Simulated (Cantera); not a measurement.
What does this Cantera script print?

```python
import numpy as np
import cantera as ct

gas_names = """
    CL CLO CL2 O O2 O3 Si SiCL SiCL2 SiCL3 SiCL4 SiO SiO2 Si2 Si3
""".split()
cond_names = """
    Si(cr) Si(L) SiO2(Lqz) SiO2(hqz) SiO2(L)
""".split()


# ... load() reads the species with a 1 bar reference pressure and builds the phases ...
atoms = {
    'SiO2': {'Si': 1, 'O': 2},
    'SiCl4': {'Si': 1, 'CL': 4},
}
top_T = {}  # K; cautious upper limits of use, not melting points


# ... equilibrate(T, P, feed) seeds the gas with the atoms and calls Mixture.equilibrate('TP', solver="vcs", rtol=1e-11, max_steps=5000) ...
results = []
feed = {'SiO2': 1, 'SiCl4': 1.1}  # mol
for P in [1, 4.2, 18, 75, 320, 1300, 5600, 24000, 100000]:
    for T in [600, 700, 800, 900, 1000, 1100, 1200, 1300, 1400, 1500, 1600, 1700, 1800, 1900]:
        mix = equilibrate(T, P, feed)
        results.append((T, P, feed, dict(zip(mix.species_names, mix.species_moles))))

for T, P, feed, n in results:
    print(f"{T:7g} {P:10.4g}  " + (" + ".join(c for c in cond_names if n.get(c, 0) > 1e-12) or "gas only"))
```

Output:

```
    600          1  SiO2(Lqz)
    700          1  SiO2(Lqz)
    800          1  SiO2(Lqz)
    900          1  SiO2(hqz)
   1000          1  SiO2(hqz)
   1100          1  SiO2(hqz)
   1200          1  SiO2(hqz)
   1300          1  SiO2(hqz)
   1400          1  SiO2(hqz)
   1500          1  SiO2(hqz)
   1600          1  gas only
   1700          1  gas only
   1800          1  gas only
   1900          1  gas only
    600        4.2  SiO2(Lqz)
    700        4.2  SiO2(Lqz)
    800        4.2  SiO2(Lqz)
    900        4.2  SiO2(hqz)
   1000        4.2  SiO2(hqz)
   1100        4.2  SiO2(hqz)
   1200        4.2  SiO2(hqz)
   1300        4.2  SiO2(hqz)
   1400        4.2  SiO2(hqz)
   1500        4.2  SiO2(hqz)
   1600        4.2  SiO2(hqz)
   1700        4.2  gas only
   1800        4.2  gas only
   1900        4.2  gas only
    600         18  SiO2(Lqz)
    700         18  SiO2(Lqz)
    800         18  SiO2(Lqz)
    900         18  SiO2(hqz)
   1000         18  SiO2(hqz)
   1100         18  SiO2(hqz)
   1200         18  SiO2(hqz)
   1300         18  SiO2(hqz)
   1400         18  SiO2(hqz)
   1500         18  SiO2(hqz)
   1600         18  SiO2(hqz)
   1700         18  SiO2(L)
   1800         18  gas only
   1900         18  gas only
    600         75  SiO2(Lqz)
    700         75  SiO2(Lqz)
    800         75  SiO2(Lqz)
    900         75  SiO2(hqz)
   1000         75  SiO2(hqz)
   1100         75  SiO2(hqz)
   1200         75  SiO2(hqz)
   1300         75  SiO2(hqz)
   1400         75  SiO2(hqz)
   1500         75  SiO2(hqz)
   1600         75  SiO2(hqz)
   1700         75  SiO2(L)
   1800         75  SiO2(L)
   1900         75  gas only
    600        320  SiO2(Lqz)
    700        320  SiO2(Lqz)
    800        320  SiO2(Lqz)
    900        320  SiO2(hqz)
   1000        320  SiO2(hqz)
   1100        320  SiO2(hqz)
   1200        320  SiO2(hqz)
   1300        320  SiO2(hqz)
   1400        320  SiO2(hqz)
   1500        320  SiO2(hqz)
   1600        320  SiO2(hqz)
   1700        320  SiO2(L)
   1800        320  SiO2(L)
   1900        320  SiO2(L)
    600       1300  SiO2(Lqz)
    700       1300  SiO2(Lqz)
    800       1300  SiO2(Lqz)
    900       1300  SiO2(hqz)
   1000       1300  SiO2(hqz)
   1100       1300  SiO2(hqz)
   1200       1300  SiO2(hqz)
   1300       1300  SiO2(hqz)
   1400       1300  SiO2(hqz)
   1500       1300  SiO2(hqz)
   1600       1300  SiO2(hqz)
   1700       1300  SiO2(L)
   1800       1300  SiO2(L)
   1900       1300  SiO2(L)
    600       5600  SiO2(Lqz)
    700       5600  SiO2(Lqz)
    800       5600  SiO2(Lqz)
    900       5600  SiO2(hqz)
   1000       5600  SiO2(hqz)
   1100       5600  SiO2(hqz)
   1200       5600  SiO2(hqz)
   1300       5600  SiO2(hqz)
   1400       5600  SiO2(hqz)
   1500       5600  SiO2(hqz)
   1600       5600  SiO2(hqz)
   1700       5600  SiO2(L)
   1800       5600  SiO2(L)
   1900       5600  SiO2(L)
    600    2.4e+04  SiO2(Lqz)
    700    2.4e+04  SiO2(Lqz)
    800    2.4e+04  SiO2(Lqz)
    900    2.4e+04  SiO2(hqz)
   1000    2.4e+04  SiO2(hqz)
   1100    2.4e+04  SiO2(hqz)
   1200    2.4e+04  SiO2(hqz)
   1300    2.4e+04  SiO2(hqz)
   1400    2.4e+04  SiO2(hqz)
   1500    2.4e+04  SiO2(hqz)
   1600    2.4e+04  SiO2(hqz)
   1700    2.4e+04  SiO2(L)
   1800    2.4e+04  SiO2(L)
   1900    2.4e+04  SiO2(L)
    600      1e+05  SiO2(Lqz)
    700      1e+05  SiO2(Lqz)
    800      1e+05  SiO2(Lqz)
    900      1e+05  SiO2(hqz)
   1000      1e+05  SiO2(hqz)
   1100      1e+05  SiO2(hqz)
   1200      1e+05  SiO2(hqz)
   1300      1e+05  SiO2(hqz)
   1400      1e+05  SiO2(hqz)
   1500      1e+05  SiO2(hqz)
   1600      1e+05  SiO2(hqz)
   1700      1e+05  SiO2(L)
   1800      1e+05  SiO2(L)
   1900      1e+05  SiO2(L)
```

Equilibrium computed with Cantera from the NASA thermochemical tables; the gas is ideal and each condensed phase is pure. The tables' values for SiCl3 are old estimates. The tables hold silica as quartz up to 1696 K and as liquid above; real silica turns to tridymite and cristobalite and melts near 1996 K.
